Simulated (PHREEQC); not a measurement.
Part of a PHREEQC output (ion-association model, phreeqc.dat) (species under 1e-09 mol/kgw left out):

```
Initial solution 1.

-----------------------------Solution composition------------------------------

	Elements           Molality       Moles

	Cl                4.120e-03   4.120e-03
	Cu(2)             1.460e-03   1.460e-03
	Na                1.300e-03   1.300e-03
	S(6)              1.100e-03   1.100e-03

----------------------------Description of solution----------------------------

                                       pH  =   2.739      Charge balance
                                       pe  =   4.000
    Specific Conductance (µS/cm,  25°C)  = 1261
                        Density (g/cm³)  =   0.99736
                               Volume (L)  =   1.00302
                        Activity of water  =   1.000
                 Ionic strength (mol/kgw)  =   8.164e-03
                       Mass of water (kg)  =   1.000e+00
                 Total alkalinity (eq/kg)  =  -2.100e-03
                       Temperature (°C)  =  25.00
                  Electrical balance (eq)  =   9.929e-13
 Percent error, 100*(Cat-|An|)/(Cat+|An|)  =   0.00
                               Iterations  =   8
                                  Total H  = 1.110145e+02
                                  Total O  = 5.551062e+01

----------------------------Distribution of species----------------------------

                                               Log       Log       Log    mole V
   Species          Molality    Activity  Molality  Activity     Gamma  cm³/mol

   H+              1.983e-03   1.824e-03    -2.703    -2.739    -0.036      0.00
   H2O             5.551e+01   9.998e-01     1.744    -0.000     0.000     18.07
Cl            4.120e-03
   Cl-             4.110e-03   3.735e-03    -2.386    -2.428    -0.041     18.13
   CuCl+           1.030e-05   9.369e-06    -4.987    -5.028    -0.041      0.69
   CuCl2           1.876e-08   1.880e-08    -7.727    -7.726     0.001     31.02
Cu(2)         1.460e-03
   Cu+2            1.336e-03   9.319e-04    -2.874    -3.031    -0.156    -26.43
   CuSO4           1.136e-04   1.138e-04    -3.945    -3.944     0.001     13.09
   CuCl+           1.030e-05   9.369e-06    -4.987    -5.028    -0.041      0.69
   CuCl2           1.876e-08   1.880e-08    -7.727    -7.726     0.001     31.02
   CuOH+           5.616e-09   5.108e-09    -8.251    -8.292    -0.041     (0)
Na            1.300e-03
   Na+             1.296e-03   1.181e-03    -2.887    -2.928    -0.040     -1.39
   NaSO4-          3.878e-06   3.539e-06    -5.411    -5.451    -0.040     14.24
S(6)          1.100e-03
   SO4-2           8.660e-04   5.980e-04    -3.062    -3.223    -0.161     14.73
   HSO4-           1.166e-04   1.060e-04    -3.933    -3.974    -0.041     40.33
   CuSO4           1.136e-04   1.138e-04    -3.945    -3.944     0.001     13.09
   NaSO4-          3.878e-06   3.539e-06    -5.411    -5.451    -0.040     14.24

------------------------------Saturation indices-------------------------------

  Phase               SI** log IAP   log K(298 K,   1 atm)

  H2(g)           -13.53    -16.63   -3.10  H2
  H2O(g)           -1.50     -0.00    1.50  H2O
  Halite           -6.93     -5.36    1.57  NaCl
  O2(g)           -56.23    -59.12   -2.89  O2

**For a gas, SI = log10(fugacity). Fugacity = pressure * phi / 1 atm.
  For ideal gases, phi = 1.
```

Problem. What share of the S does its main species hold, and what mean charge does dissolved S carry?

Solution. SO4-2 holds 79 % of the S; over all its species the charge per S is -1.68.

No solid was allowed to form. Complexes and solids missing from the database can't appear. Rows of some solids may be left out of the saturation table. The pe isn't typed and stays at its default of 4, so the indices of metals, sulfur and redox gases mean little.
